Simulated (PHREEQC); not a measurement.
PHREEQC input (ion-association model, phreeqc.dat):

```
SOLUTION 1
  temp 25
  units mmol/kgw
  pH 7 charge
  Cl 82.21
  Cu(2) 41
  S(6) 4.8
  Na 0.21
END
```

Output:

```
Initial solution 1.

-----------------------------Solution composition------------------------------

	Elements           Molality       Moles

	Cl                8.221e-02   8.221e-02
	Cu(2)             4.100e-02   4.100e-02
	Na                2.100e-04   2.100e-04
	S(6)              4.800e-03   4.800e-03

----------------------------Description of solution----------------------------

                                       pH  =   2.137      Charge balance
                                       pe  =   4.000
    Specific Conductance (µS/cm,  25°C)  = 10465
                        Density (g/cm³)  =   1.00241
                               Volume (L)  =   1.00358
                        Activity of water  =   0.998
                 Ionic strength (mol/kgw)  =   1.223e-01
                       Mass of water (kg)  =   1.000e+00
                 Total alkalinity (eq/kg)  =  -9.600e-03
                       Temperature (°C)  =  25.00
                  Electrical balance (eq)  =   2.276e-13
 Percent error, 100*(Cat-|An|)/(Cat+|An|)  =   0.00
                               Iterations  =   8
                                  Total H  = 1.110220e+02
                                  Total O  = 5.552542e+01

----------------------------Distribution of species----------------------------

                                               Log       Log       Log    mole V
   Species          Molality    Activity  Molality  Activity     Gamma  cm³/mol

   H+              8.920e-03   7.289e-03    -2.050    -2.137    -0.088      0.00
   OH-             1.857e-12   1.385e-12   -11.731   -11.858    -0.127     -3.68
   H2O             5.551e+01   9.978e-01     1.744    -0.001     0.000     18.07
Cl            8.221e-02
   Cl-             7.918e-02   5.954e-02    -1.101    -1.225    -0.124     18.37
   CuCl+           2.894e-03   2.184e-03    -2.538    -2.661    -0.122      0.99
   CuCl2           6.791e-05   6.985e-05    -4.168    -4.156     0.012     31.02
   CuCl3-          1.955e-08   1.476e-08    -7.709    -7.831    -0.122     (0)
   CuCl4-2         1.250e-11   4.404e-12   -10.903   -11.356    -0.453     (0)
Cu(2)         4.100e-02
   Cu+2            3.604e-02   1.363e-02    -1.443    -1.866    -0.422    -25.90
   CuCl+           2.894e-03   2.184e-03    -2.538    -2.661    -0.122      0.99
   CuSO4           1.999e-03   2.056e-03    -2.699    -2.687     0.012     13.09
   CuCl2           6.791e-05   6.985e-05    -4.168    -4.156     0.012     31.02
   CuOH+           2.472e-08   1.866e-08    -7.607    -7.729    -0.122     (0)
   CuCl3-          1.955e-08   1.476e-08    -7.709    -7.831    -0.122     (0)
   Cu2(OH)2+2      4.329e-10   1.523e-10    -9.364    -9.817    -0.454     (0)
   CuCl4-2         1.250e-11   4.404e-12   -10.903   -11.356    -0.453     (0)
   Cu(OH)2         5.187e-12   5.335e-12   -11.285   -11.273     0.012     (0)
   Cu(OH)3-        5.714e-23   4.400e-23   -22.243   -22.357    -0.113     (0)
   Cu(OH)4-2       3.416e-33   1.202e-33   -32.466   -32.920    -0.454     (0)
H(0)          7.314e-16
   H2              3.657e-16   3.762e-16   -15.437   -15.425     0.012     28.61
Na            2.100e-04
   Na+             2.092e-04   1.619e-04    -3.679    -3.791    -0.111     -1.05
   NaSO4-          7.723e-07   5.994e-07    -6.112    -6.222    -0.110     16.63
   NaOH            2.181e-26   2.243e-26   -25.661   -25.649     0.012     (0)
O(0)          0.000e+00
   O2              0.000e+00   0.000e+00   -61.545   -61.533     0.012     30.40
S(6)          4.800e-03
   SO4-2           2.121e-03   7.387e-04    -2.674    -3.132    -0.458     15.71
   CuSO4           1.999e-03   2.056e-03    -2.699    -2.687     0.012     13.09
   HSO4-           6.798e-04   5.235e-04    -3.168    -3.281    -0.113     40.57
   NaSO4-          7.723e-07   5.994e-07    -6.112    -6.222    -0.110     16.63

------------------------------Saturation indices-------------------------------

  Phase               SI** log IAP   log K(298 K,   1 atm)

  H2(g)           -12.32    -15.42   -3.10  H2
  H2O(g)           -1.50     -0.00    1.50  H2O
  Halite           -6.59     -5.02    1.57  NaCl
  O2(g)           -58.64    -61.53   -2.89  O2

**For a gas, SI = log10(fugacity). Fugacity = pressure * phi / 1 atm.
  For ideal gases, phi = 1.
```

This is a speciation only: nothing precipitates in the calculation. Species that the database lacks are ignored. Rows of some solids may be left out of the saturation table. The pe isn't typed and stays at its default of 4, so the indices of metals, sulfur and redox gases mean little.
